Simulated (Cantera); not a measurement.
An isothermal, constant-pressure homogeneous reactor starts with 0.515 % C2H6, 0.505 % O2, 99.0 % N2, equivalence ratio 3.6, at 1525 K and 750 Torr.

Detailed kinetics in Cantera: GRI-Mech 3.0 (53 species, 325 reactions).

x: mole fraction; the columns are a selection and need not sum to one.

```tsv
t (s)	x C2H6	x O2	x HCO	x C2H	x H
1.00e-6	0.00514	0.00505	<1e-12	<1e-12	2.12e-8
4.12e-6	0.00513	0.00505	<1e-12	<1e-12	1.77e-7
1.70e-5	0.00505	0.00505	1.32e-10	<1e-12	3.05e-6
7.02e-5	0.00436	0.00499	5.54e-8	3.02e-10	3.65e-5
0.000289	0.00114	0.00431	5.16e-7	3.64e-8	7.83e-5
0.00119	1.40e-5	0.00122	7.74e-8	1.05e-7	0.000117
0.00492	4.14e-6	0.000264	1.74e-9	2.00e-8	2.89e-5
0.0203	9.46e-7	6.40e-5	1.34e-10	5.52e-9	8.55e-6
0.0838	[?]	[?]	2.74e-11	[?]	[?]
0.346	9.76e-8	2.58e-7	1.67e-11	1.38e-9	2.23e-6
1.43	8.21e-8	<1e-12	1.65e-11	1.33e-9	2.25e-6
5.88	[?]	<1e-12	1.74e-11	1.24e-9	2.33e-6
24.2	3.36e-8	<1e-12	2.10e-11	9.58e-10	2.46e-6
100	1.11e-8	<1e-12	2.87e-11	5.28e-10	2.65e-6
```

Question: Complete the blanks.

Answer: 
- 0.0838, x C2H6: 1.91e-7
- 0.0838, x O2: 1.08e-5
- 0.0838, x C2H: 1.99e-9
- 0.0838, x H: 3.16e-6
- 5.88, x C2H6: 5.81e-8
